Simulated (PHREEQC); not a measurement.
Part of a PHREEQC output (ion-association model, phreeqc.dat) (species under 1e-09 mol/kgw left out):

```
Initial solution 1.

-----------------------------Solution composition------------------------------

	Elements           Molality       Moles

	Cl                1.820e-02   1.820e-02
	K                 7.400e-04   7.400e-04
	N(5)              7.400e-04   7.400e-04
	Pb                9.100e-03   9.100e-03

----------------------------Description of solution----------------------------

                                       pH  =   5.013      Charge balance
                                       pe  =   4.000
    Specific Conductance (µS/cm,  25°C)  = 1959
                        Density (g/cm³)  =   0.99941
                               Volume (L)  =   1.00320
                        Activity of water  =   1.000
                 Ionic strength (mol/kgw)  =   2.318e-02
                       Mass of water (kg)  =   1.000e+00
                 Total alkalinity (eq/kg)  =  -1.560e-15
                       Temperature (°C)  =  25.00
                  Electrical balance (eq)  =   2.114e-13
 Percent error, 100*(Cat-|An|)/(Cat+|An|)  =   0.00
                               Iterations  =   7
                                  Total H  = 1.110125e+02
                                  Total O  = 5.550845e+01

----------------------------Distribution of species----------------------------

                                               Log       Log       Log    mole V
   Species          Molality    Activity  Molality  Activity     Gamma  cm³/mol

   H+              1.097e-05   9.696e-06    -4.960    -5.013    -0.054      0.00
   OH-             1.215e-09   1.043e-09    -8.915    -8.982    -0.066     -3.97
   H2O             5.551e+01   9.996e-01     1.744    -0.000     0.000     18.07
Cl            1.820e-02
   Cl-             1.579e-02   1.358e-02    -1.802    -1.867    -0.065     18.19
   PbCl+           2.324e-03   2.007e-03    -2.634    -2.698    -0.064      8.03
   PbCl2           4.297e-05   4.320e-05    -4.367    -4.365     0.002     34.97
   PbCl3-          5.399e-07   4.661e-07    -6.268    -6.332    -0.064     66.07
   PbCl4-2         5.456e-09   3.030e-09    -8.263    -8.519    -0.255    101.80
K             7.400e-04
   K+              7.400e-04   6.361e-04    -3.131    -3.197    -0.066      9.11
N(5)          7.400e-04
   NO3-            7.018e-04   6.008e-04    -3.154    -3.221    -0.068     29.60
   PbNO3+          3.819e-05   3.297e-05    -4.418    -4.482    -0.064     (0)
Pb            9.100e-03
   Pb+2            6.681e-03   3.711e-03    -2.175    -2.431    -0.255    -15.19
   PbCl+           2.324e-03   2.007e-03    -2.634    -2.698    -0.064      8.03
   PbCl2           4.297e-05   4.320e-05    -4.367    -4.365     0.002     34.97
   PbNO3+          3.819e-05   3.297e-05    -4.418    -4.482    -0.064     (0)
   PbOH+           8.640e-06   7.459e-06    -5.063    -5.127    -0.064     (0)
   Pb2OH+3         2.326e-06   6.196e-07    -5.633    -6.208    -0.575     (0)
   PbCl3-          5.399e-07   4.661e-07    -6.268    -6.332    -0.064     66.07
   PbCl4-2         5.456e-09   3.030e-09    -8.263    -8.519    -0.255    101.80

------------------------------Saturation indices-------------------------------

  Phase               SI** log IAP   log K(298 K,   1 atm)

  H2(g)           -18.08    -21.18   -3.10  H2
  H2O(g)           -1.50     -0.00    1.50  H2O
  O2(g)           -47.13    -50.03   -2.89  O2
  Pb(OH)2          -0.55      7.60    8.15  Pb(OH)2
  Sylvite          -5.96     -5.06    0.90  KCl

**For a gas, SI = log10(fugacity). Fugacity = pressure * phi / 1 atm.
  For ideal gases, phi = 1.
```

Q: What share of the N does its main species hold, and what mean charge does dissolved N carry?

A: NO3- holds 95 % of the N; over all its species the charge per N is -0.90.

No solid was allowed to form. Species that the database lacks are ignored. Rows of some solids may be left out of the saturation table. The pe isn't typed and stays at its default of 4, so the indices of metals, sulfur and redox gases mean little. The printed conductance leaves out ions that have no diffusion coefficient in the database.
